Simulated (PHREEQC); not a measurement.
Solution (20 °C): 13 mmol/kgw H2SeO3 and 2 mmol/kgw FeCl3. Closed to the air; pH follows from the charge balance.

The numbers come from PHREEQC with the ion-association model, wateq4f.dat.

### Question
Give the saturation index SI = log(IAP/K) of Hematite (Fe2O3), Goethite (FeOOH), Fe2(SeO3)3 (Fe2(SeO3)3), Fe(OH)3(a) (Fe(OH)3), before anything precipitates. Which could form?

### Answer
Hematite +10.98; Goethite +4.50; Fe2(SeO3)3 +2.90; Fe(OH)3(a) -1.21. Supersaturated: Hematite, Goethite, Fe2(SeO3)3. (pH 2.35.)
